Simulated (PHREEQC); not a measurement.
Model water analysis in mg/kgw, 24 °C, pH 6.55:

| constituent | mg/kgw |
|---|---|
| Na | 1230 |
| K | 77.7 |
| Ca | 298 |
| Mg | 189 |
| Cl | 2200 |
| S(6) as SO4 | 1230 |
| Alkalinity as HCO3 | 11.3 |
| Ba | 2.75 |

Valence states are taken as typed.

All values are PHREEQC results (Pitzer model, pitzer.dat), not measurements.

No solid was allowed to form.

**Question.** Estimate the specific conductance, density.

**Answer.** specific conductance 8610 µS/cm; density 1.002 g/cm³.

**Question.** In which forms is C present?

**Answer.** HCO3- 66 %, CO2 34 % of the C.

The solution is supersaturated, for example in Barite, so a real one may precipitate; this is no full list.
